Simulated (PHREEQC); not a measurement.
PHREEQC input (ion-association model, phreeqc.dat):

```
SOLUTION 1
  temp 10
  units mol/kgw
  pH 7 charge
  Si 0.00028
  Cl 0.2
  N(-3) 0.2
END
```

Output:

```
Initial solution 1.

-----------------------------Solution composition------------------------------

	Elements           Molality       Moles

	Cl                2.000e-01   2.000e-01
	N(-3)             2.000e-01   2.000e-01
	Si                2.800e-04   2.800e-04

----------------------------Description of solution----------------------------

                                       pH  =   5.354      Charge balance
                                       pe  =   4.000
    Specific Conductance (µS/cm,  10°C)  = 16268
                        Density (g/cm³)  =   1.00332
                               Volume (L)  =   1.00738
                        Activity of water  =   0.993
                 Ionic strength (mol/kgw)  =   2.000e-01
                       Mass of water (kg)  =   1.000e+00
                 Total alkalinity (eq/kg)  =   9.700e-12
                       Temperature (°C)  =  10.00
                  Electrical balance (eq)  =   5.170e-10
 Percent error, 100*(Cat-|An|)/(Cat+|An|)  =   0.00
                               Iterations  =   6
                                  Total H  = 1.118136e+02
                                  Total O  = 5.550734e+01

----------------------------Distribution of species----------------------------

                                               Log       Log       Log    mole V
   Species          Molality    Activity  Molality  Activity     Gamma  cm³/mol

   H+              5.528e-06   4.429e-06    -5.257    -5.354    -0.096      0.00
   OH-             9.263e-10   6.597e-10    -9.033    -9.181    -0.147     -4.45
   H2O             5.551e+01   9.932e-01     1.744    -0.003     0.000     18.02
Cl            2.000e-01
   Cl-             2.000e-01   1.442e-01    -0.699    -0.841    -0.142     17.72
H(0)          3.104e-22
   H2              1.552e-22   1.625e-22   -21.809   -21.789     0.020     28.63
N(-3)         2.000e-01
   NH4+            2.000e-01   1.374e-01    -0.699    -0.862    -0.163     17.58
   NH3             5.519e-06   5.779e-06    -5.258    -5.238     0.020     23.51
O(0)          0.000e+00
   O2              0.000e+00   0.000e+00   -53.925   -53.905     0.020     28.95
Si            2.800e-04
   H4SiO4          2.800e-04   2.932e-04    -3.553    -3.533     0.020     53.67
   H3SiO4-         7.579e-09   5.483e-09    -8.120    -8.261    -0.141     27.73
   H2SiO4-2        9.109e-17   2.893e-17   -16.041   -16.539    -0.498     (0)

------------------------------Saturation indices-------------------------------

  Phase               SI** log IAP   log K(283 K,   1 atm)

  Chalcedony        0.21     -3.53   -3.73  SiO2
  H2(g)           -18.73    -21.79   -3.05  H2
  H2O(g)           -1.91     -0.00    1.91  H2O
  NH3(g)           -7.37     -5.24    2.13  NH3
  O2(g)           -51.14    -53.90   -2.77  O2
  Quartz            0.69     -3.53   -4.21  SiO2
  SiO2(a)          -0.69     -3.53   -2.84  SiO2

**For a gas, SI = log10(fugacity). Fugacity = pressure * phi / 1 atm.
  For ideal gases, phi = 1.
```

Precipitation was switched off in this run. The solution is supersaturated, for example in Quartz (slow to form), Chalcedony (slow to form), so a real one may precipitate; this is no full list. Complexes and solids missing from the database can't appear. Away from 25 °C the constants follow the database's enthalpies or fits; those with neither stay at their 25 °C values. Rows of some solids may be left out of the saturation table. The pe isn't typed and stays at its default of 4, so the indices of metals, sulfur and redox gases mean little. Solids whose constants lack an enthalpy keep their 25 °C log K in the table.
